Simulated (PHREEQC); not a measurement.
A solution holds 0.013 mol KI and 9.7e-05 mol MgSO4 per kg of water, at 25 °C. Closed to the air; pH follows from the charge balance.

Model: ion-association model, wateq4f.dat, run in PHREEQC.

```yaml
ionic_strength: 0.0134 mol/kgw
```

| species | molality | activity | log γ |
|---|---|---|---|
| I- | 0.0130 | 0.0116 | -0.051 |
| K+ | 0.0130 | 0.0115 | -0.052 |
| Mg+2 | 9.62e-5 | 6.17e-5 | -0.192 |
| SO4-2 | 9.10e-5 | 5.75e-5 | -0.199 |
| KSO4- | 5.22e-6 | 4.66e-6 | -0.049 |
| MgSO4 | 8.30e-7 | 8.33e-7 | 0.001 |
| H+ | 1.13e-7 | 1.02e-7 | -0.044 |
| OH- | 1.11e-7 | 9.83e-8 | -0.052 |
| MgOH+ | 2.45e-9 | 2.20e-9 | -0.047 |

No solid was allowed to form.
